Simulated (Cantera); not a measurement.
Charge: 1 mol Ti(OiPr)₄, 0.65 mol N₂, 190 mol H₂, held at 120 Torr.

Cantera equilibrium calculation (NASA polynomials, part measured and part estimated; ideal gas, pure solids and liquids). Candidate condensed phases: C, C₆H₆, C₇H₈, C₈H₁₈, H₂O, Ti, TiC, TiN, TiO, TiO₂, Ti₂O₃, Ti₃O₅, Ti₄O₇; 139 gas species. The feed counts by its element totals alone. TiC: taken at fixed stoichiometry. Kinetics and transport are ignored.

Q: At 1450 K, list the 5 most abundant gas species with their mole fractions, and the condensed phases.

A: H₂ 0.977, CO 0.0192, N₂ 0.00310, CH₄ 0.000504, HCN 4.04e-5. Condensed: C(graphite) + TiC(s).
